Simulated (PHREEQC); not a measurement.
1.1 g of hydrous ferric oxide (600 m²/g; 0.2 weak and 0.005 strong sites per Fe, Dzombak-Morel constants, diffuse double layer) in 1 kg of water with 0.05 mol/kgw of an inert sodium salt and 0.00025 mol CdCl2 and 4.4e-05 mol BaCl2, at 25 °C; the pH is set by adding NaOH or the inert anion's acid. Oxygen alone is held at its pressure in air (log pO2 = -0.68). No CO2 enters from the air. No solid was allowed to form.

Base run: PHREEQC, ion-association model, wateq4f.dat. Each further column changes one thing. The table gives Ba sorbed (%).

```json
[
 {"pH": "3", "base": "0.0", "no electrostatic term (-no_edl)": "0.0", "background salt from 0.05 to 0.005 mol/kgw": "0.0", "oxide from 1.1 to 5.5 g/kgw": "0.0"},
 {"pH": "3.67", "base": "0.0", "no electrostatic term (-no_edl)": "0.2", "background salt from 0.05 to 0.005 mol/kgw": "0.0", "oxide from 1.1 to 5.5 g/kgw": "0.0"},
 {"pH": "4.33", "base": "0.0", "no electrostatic term (-no_edl)": "0.9", "background salt from 0.05 to 0.005 mol/kgw": "0.0", "oxide from 1.1 to 5.5 g/kgw": "0.0"},
 {"pH": "5", "base": "0.0", "no electrostatic term (-no_edl)": "3.4", "background salt from 0.05 to 0.005 mol/kgw": "0.0", "oxide from 1.1 to 5.5 g/kgw": "0.1"},
 {"pH": "5.67", "base": "0.0", "no electrostatic term (-no_edl)": "4.6", "background salt from 0.05 to 0.005 mol/kgw": "0.0", "oxide from 1.1 to 5.5 g/kgw": "0.3"},
 {"pH": "6.33", "base": "0.1", "no electrostatic term (-no_edl)": "1.9", "background salt from 0.05 to 0.005 mol/kgw": "0.0", "oxide from 1.1 to 5.5 g/kgw": "1.1"},
 {"pH": "7", "base": "0.1", "no electrostatic term (-no_edl)": "1.7", "background salt from 0.05 to 0.005 mol/kgw": "0.1", "oxide from 1.1 to 5.5 g/kgw": "8.1"},
 {"pH": "7.67", "base": "0.4", "no electrostatic term (-no_edl)": "2.9", "background salt from 0.05 to 0.005 mol/kgw": "0.4", "oxide from 1.1 to 5.5 g/kgw": "47.1"},
 {"pH": "8.33", "base": "4.1", "no electrostatic term (-no_edl)": "3.9", "background salt from 0.05 to 0.005 mol/kgw": "6.3", "oxide from 1.1 to 5.5 g/kgw": "90.2"},
 {"pH": "9", "base": "33.4", "no electrostatic term (-no_edl)": "4.6", "background salt from 0.05 to 0.005 mol/kgw": "47.9", "oxide from 1.1 to 5.5 g/kgw": "99.1"},
 {"pH": "9.67", "base": "83.6", "no electrostatic term (-no_edl)": "5.1", "background salt from 0.05 to 0.005 mol/kgw": "92.6", "oxide from 1.1 to 5.5 g/kgw": "99.9"},
 {"pH": "10.33", "base": "98.1", "no electrostatic term (-no_edl)": "5.3", "background salt from 0.05 to 0.005 mol/kgw": "99.4", "oxide from 1.1 to 5.5 g/kgw": "100.0"},
 {"pH": "11", "base": "99.8", "no electrostatic term (-no_edl)": "5.3", "background salt from 0.05 to 0.005 mol/kgw": "100.0", "oxide from 1.1 to 5.5 g/kgw": "100.0"}
]
```

The oxide is taken as insoluble; below pH 4 it would dissolve. In at least one series the solution becomes supersaturated in solids that the run did not let form, among them Cd(OH)2.
